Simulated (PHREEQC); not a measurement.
Dissolve 0.0026 mol/kgw Cu(NO3)2, 0.19 mol/kgw HNO3 and 6e-05 mol/kgw FeCl3 at 20 °C. Closed to the air; pH follows from the charge balance.

Computed with PHREEQC (ion-association model, wateq4f.dat).

**Question.** Give the saturation index SI = log(IAP/K) of Goethite (FeOOH), Hematite (Fe2O3), before anything precipitates. Which could form?

**Answer.** Goethite -1.84; Hematite -1.68. All of them are undersaturated. (pH 0.82.)
